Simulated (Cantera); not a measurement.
Predominance diagram of Al at 377 °C against the partial pressures of O2 and N2 (log10, bar). Standard-state values (1 bar) from the NASA 1993 polynomials, evaluated with Cantera. Candidates: Al(s), AlN(s), Al2O3(s). Only these pure phases compete in this equilibrium. 

```
log p(N2) \ log p(O2)
        columns: -60, -56.6, -53.2, -49.8, -46.4, -43.1, -39.7, -36.3, -32.9, -29.5, -26.1, -22.7, -19.3, -15.9, -12.6, -9.2, -5.8, -2.4, 1
      0  A A A B B B B B B B B B B B B B B B B
   -2.7  A A B B B B B B B B B B B B B B B B B
   -5.4  A A B B B B B B B B B B B B B B B B B
   -8.1  A B B B B B B B B B B B B B B B B B B
  -10.8  A B B B B B B B B B B B B B B B B B B
  -13.5  B B B B B B B B B B B B B B B B B B B
  -16.2  B B B B B B B B B B B B B B B B B B B
  -18.9  B B B B B B B B B B B B B B B B B B B
  -21.6  B B B B B B B B B B B B B B B B B B B
  -24.3  B B B B B B B B B B B B B B B B B B B
    -27  B B B B B B B B B B B B B B B B B B B
```

A: AlN(s); B: Al2O3(s).
